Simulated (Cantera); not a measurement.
Standard-state values (1 bar) from the NASA 1993 polynomials, evaluated with Cantera. Values are per mole of reaction as written; species without (g) are pure solids or liquids, kept so even where they would boil at 1 bar.

4 TiCl4(g) + 2 Ti2O3 → 8 TiCl2 + 3 O2(g)

| T (K) | ΔH° (kJ) | ΔS° (J/K) | ΔG° (kJ) | log10 K |
|---|---|---|---|---|
| 398 | 1976.4 | -243.3 | 2073.2 | -272.09 |
| 448 | ___ | ___ | ___ | ___ |
| 498 | ___ | ___ | ___ | ___ |
| 548 | ___ | ___ | ___ | ___ |
| 598 | 1979.9 | -236.4 | 2121.3 | -185.29 |
| 648 | 1981.6 | -233.7 | 2133.0 | -171.94 |
| 698 | ___ | ___ | ___ | ___ |

Question: Fill in the missing entries.

Answer: 
- 448, ΔH° (kJ): 1977.9
- 448, ΔS° (J/K): -239.7
- 448, ΔG° (kJ): 2085.3
- 448, log10 K: -243.13
- 498, ΔH° (kJ): 1976.7
- 498, ΔS° (J/K): -242.2
- 498, ΔG° (kJ): 2097.4
- 498, log10 K: -219.99
- 548, ΔH° (kJ): 1978.3
- 548, ΔS° (J/K): -239.2
- 548, ΔG° (kJ): 2109.4
- 548, log10 K: -201.06
- 698, ΔH° (kJ): 1983.5
- 698, ΔS° (J/K): -230.8
- 698, ΔG° (kJ): 2144.7
- 698, log10 K: -160.49
